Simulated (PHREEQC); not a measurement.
Part of a PHREEQC output (ion-association model, phreeqc.dat) (species under 1e-09 mol/kgw left out):

```
Initial solution 1.

-----------------------------Solution composition------------------------------

	Elements           Molality       Moles

	C(4)              3.700e-02   3.700e-02
	F                 4.400e-02   4.400e-02
	Na                7.400e-02   7.400e-02

----------------------------Description of solution----------------------------

                                       pH  =   6.799      Charge balance
                                       pe  =   4.000
    Specific Conductance (µS/cm,  55°C)  = 10832
                        Density (g/cm³)  =   0.98935
                               Volume (L)  =   1.01549
                        Activity of water  =   0.997
                 Ionic strength (mol/kgw)  =   7.226e-02
                       Mass of water (kg)  =   1.000e+00
                 Total alkalinity (eq/kg)  =   3.000e-02
                       Total CO2 (mol/kg)  =   3.700e-02
                       Temperature (°C)  =  55.00
                  Electrical balance (eq)  =  -3.982e-18
 Percent error, 100*(Cat-|An|)/(Cat+|An|)  =  -0.00
                               Iterations  =   7
                                  Total H  = 1.110423e+02
                                  Total O  = 5.561015e+01

----------------------------Distribution of species----------------------------

                                               Log       Log       Log    mole V
   Species          Molality    Activity  Molality  Activity     Gamma  cm³/mol

   OH-             5.930e-07   4.598e-07    -6.227    -6.337    -0.111     -3.48
   H+              1.910e-07   1.588e-07    -6.719    -6.799    -0.080      0.00
   H2O             5.551e+01   9.974e-01     1.744    -0.001     0.000     18.28
C(4)          3.700e-02
   HCO3-           2.922e-02   2.333e-02    -1.534    -1.632    -0.098     26.18
   CO2             7.060e-03   7.178e-03    -2.151    -2.144     0.007     35.92
   NaHCO3          6.339e-04   6.445e-04    -3.198    -3.191     0.007      1.80
   NaCO3-          5.471e-05   4.319e-05    -4.262    -4.365    -0.103      0.66
   CO3-2           2.519e-05   1.023e-05    -4.599    -4.990    -0.391     -4.56
   (CO2)2          2.143e-06   2.179e-06    -5.669    -5.662     0.007     71.84
F             4.400e-02
   F-              4.290e-02   3.326e-02    -1.368    -1.478    -0.111     -1.34
   NaF             1.079e-03   1.097e-03    -2.967    -2.960     0.007      8.06
   HF              1.378e-05   1.401e-05    -4.861    -4.853     0.007     13.45
   HF2-            2.584e-06   2.040e-06    -5.588    -5.690    -0.103     22.92
Na            7.400e-02
   Na+             7.223e-02   5.733e-02    -1.141    -1.242    -0.100     -0.09
   NaF             1.079e-03   1.097e-03    -2.967    -2.960     0.007      8.06
   NaHCO3          6.339e-04   6.445e-04    -3.198    -3.191     0.007      1.80
   NaCO3-          5.471e-05   4.319e-05    -4.262    -4.365    -0.103      0.66

------------------------------Saturation indices-------------------------------

  Phase               SI** log IAP   log K(328 K,   1 atm)

  CO2(g)           -0.40     -2.14   -1.75  CO2
  H2(g)           -21.73    -24.87   -3.14  H2
  H2O(g)           -0.81     -0.00    0.81  H2O
  O2(g)           -30.80    -33.85   -3.05  O2

**For a gas, SI = log10(fugacity). Fugacity = pressure * phi / 1 atm.
  For ideal gases, phi = 1.
```

Task: What share of the C does its main species hold, and what mean charge does dissolved C carry?

Result: HCO3- holds 79 % of the C; over all its species the charge per C is -0.79.

Precipitation was switched off in this run. Constants without temperature data keep their 25 °C values here. Rows of some solids may be left out of the saturation table. The pe isn't typed and stays at its default of 4, so the indices of metals, sulfur and redox gases mean little. Solids whose constants lack an enthalpy keep their 25 °C log K in the table.
